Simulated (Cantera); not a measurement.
Source: NASA polynomial tables (part measured, part estimated), evaluated in Cantera. Values are per mole of reaction as written; species without (g) are pure solids or liquids, kept so even where they would boil at 1 bar. NbO: taken at fixed stoichiometry.

### Question
Between 1875 and 2375 K, where is each reaction favourable under standard conditions?
- 3 NbO + O₃(g) = 3 NbO₂

### Answer
- 3 NbO + O₃(g) = 3 NbO₂: ΔG° is -923 kJ at 1875 K and -852 kJ at 2375 K; it stays negative (K > 1). ΔH° is -1189 kJ and ΔS° -142 J/K at 2375 K.
